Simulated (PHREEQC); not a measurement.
PHREEQC input (ion-association model, wateq4f.dat):

```
SOLUTION 1
  temp 25
  units mol/kgw
  pH 7 charge
  I 0.0021
  Li 0.0021
END
```

Output (species under 1e-12 mol/kgw left out):

```
Initial solution 1.

-----------------------------Solution composition------------------------------

	Elements           Molality       Moles

	I                 2.100e-03   2.100e-03
	Li                2.100e-03   2.100e-03

----------------------------Description of solution----------------------------

                                       pH  =   6.999      Charge balance
                                       pe  =   4.000
                        Activity of water  =   1.000
                 Ionic strength (mol/kgw)  =   2.100e-03
                       Mass of water (kg)  =   1.000e+00
                 Total alkalinity (eq/kg)  =   1.528e-19
                       Temperature (°C)  =  25.00
                  Electrical balance (eq)  =  -1.844e-15
 Percent error, 100*(Cat-|An|)/(Cat+|An|)  =  -0.00
                               Iterations  =   3
                                  Total H  = 1.110124e+02
                                  Total O  = 5.550622e+01

----------------------------Distribution of species----------------------------

                                               Log       Log       Log    mole V
   Species          Molality    Activity  Molality  Activity     Gamma  cm³/mol

   OH-             1.051e-07   9.986e-08    -6.978    -7.001    -0.022     (0)
   H+              1.051e-07   1.002e-07    -6.978    -6.999    -0.021      0.00
   H2O             5.551e+01   9.999e-01     1.744    -0.000     0.000     18.07
I             2.100e-03
   I-              2.100e-03   1.996e-03    -2.678    -2.700    -0.022     (0)
Li            2.100e-03
   Li+             2.100e-03   1.999e-03    -2.678    -2.699    -0.021     (0)

------------------------------Saturation indices-------------------------------

  Phase               SI** log IAP   log K(298 K,   1 atm)

  H2(g)           -22.00    -25.15   -3.15  H2
  H2O(g)           -1.51     -0.00    1.51  H2O
  O2(g)           -39.19    -42.08   -2.89  O2

**For a gas, SI = log10(fugacity). Fugacity = pressure * phi / 1 atm.
  For ideal gases, phi = 1.
```

This is a speciation only: nothing precipitates in the calculation. Complexes and solids missing from the database can't appear. Rows of some solids may be left out of the saturation table. The pe isn't typed and stays at its default of 4, so the indices of metals, sulfur and redox gases mean little.
